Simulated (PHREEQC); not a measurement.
Part of a PHREEQC output (ion-association model, phreeqc.dat) (species under 1e-09 mol/kgw left out):

```
Initial solution 1.

-----------------------------Solution composition------------------------------

	Elements           Molality       Moles

	Cl                1.300e-04   1.300e-04
	Mn(2)             4.100e-02   4.100e-02
	Na                1.380e-01   1.380e-01
	S(6)              1.610e-01   1.610e-01
	Zn                6.500e-05   6.500e-05

----------------------------Description of solution----------------------------

                                       pH  =   1.536      Charge balance
                                       pe  =   4.000
    Specific Conductance (µS/cm,  25°C)  = 24814
                        Density (g/cm³)  =   1.01407
                               Volume (L)  =   1.00683
                        Activity of water  =   0.994
                 Ionic strength (mol/kgw)  =   2.993e-01
                       Mass of water (kg)  =   1.000e+00
                 Total alkalinity (eq/kg)  =  -1.020e-01
                       Temperature (°C)  =  25.00
                  Electrical balance (eq)  =   9.026e-14
 Percent error, 100*(Cat-|An|)/(Cat+|An|)  =   0.00
                               Iterations  =   9
                                  Total H  = 1.111144e+02
                                  Total O  = 5.615022e+01

----------------------------Distribution of species----------------------------

                                               Log       Log       Log    mole V
   Species          Molality    Activity  Molality  Activity     Gamma  cm³/mol

   H+              3.718e-02   2.908e-02    -1.430    -1.536    -0.107      0.00
   H2O             5.551e+01   9.941e-01     1.744    -0.003     0.000     18.07
Cl            1.300e-04
   Cl-             1.267e-04   8.692e-05    -3.897    -4.061    -0.164     18.55
   MnCl+           3.266e-06   2.328e-06    -5.486    -5.633    -0.147     -2.85
   ZnCl+           2.348e-09   1.616e-09    -8.629    -8.792    -0.162    -14.69
Mn(2)         4.100e-02
   Mn+2            2.264e-02   6.575e-03    -1.645    -2.182    -0.537    -17.16
   MnSO4           1.835e-02   1.966e-02    -1.736    -1.706     0.030     22.54
   MnCl+           3.266e-06   2.328e-06    -5.486    -5.633    -0.147     -2.85
Na            1.380e-01
   Na+             1.272e-01   9.287e-02    -0.896    -1.032    -0.136     -0.81
   NaSO4-          1.085e-02   7.828e-03    -1.965    -2.106    -0.142     18.52
S(6)          1.610e-01
   SO4-2           6.692e-02   1.682e-02    -1.174    -1.774    -0.600     16.46
   HSO4-           6.482e-02   4.755e-02    -1.188    -1.323    -0.135     40.74
   MnSO4           1.835e-02   1.966e-02    -1.736    -1.706     0.030     22.54
   NaSO4-          1.085e-02   7.828e-03    -1.965    -2.106    -0.142     18.52
   ZnSO4           2.541e-05   2.722e-05    -4.595    -4.565     0.030     21.71
   Zn(SO4)2-2      1.285e-05   3.722e-06    -4.891    -5.429    -0.538     -8.97
Zn            6.500e-05
   Zn+2            2.673e-05   6.906e-06    -4.573    -5.161    -0.588    -24.36
   ZnSO4           2.541e-05   2.722e-05    -4.595    -4.565     0.030     21.71
   Zn(SO4)2-2      1.285e-05   3.722e-06    -4.891    -5.429    -0.538     -8.97
   ZnCl+           2.348e-09   1.616e-09    -8.629    -8.792    -0.162    -14.69

------------------------------Saturation indices-------------------------------

  Phase               SI** log IAP   log K(298 K,   1 atm)

  H2(g)           -11.12    -14.22   -3.10  H2
  H2O(g)           -1.51     -0.00    1.50  H2O
  Halite           -6.66     -5.09    1.57  NaCl
  Hausmannite     -47.30     13.73   61.03  Mn3O4
  Manganite       -18.92      6.42   25.34  MnOOH
  O2(g)           -61.05    -63.94   -2.89  O2
  Pyrochroite     -14.31      0.89   15.20  Mn(OH)2
  Pyrolusite      -29.42     11.96   41.38  MnO2:H2O
  Zn(OH)2(e)      -13.59     -2.09   11.50  Zn(OH)2

**For a gas, SI = log10(fugacity). Fugacity = pressure * phi / 1 atm.
  For ideal gases, phi = 1.
```

**Question.** What share of the Na does its main species hold, and what mean charge does dissolved Na carry?

**Answer.** Na+ holds 92 % of the Na; over all its species the charge per Na is 0.84.

No solid was allowed to form. Rows of some solids may be left out of the saturation table. The pe isn't typed and stays at its default of 4, so the indices of metals, sulfur and redox gases mean little.
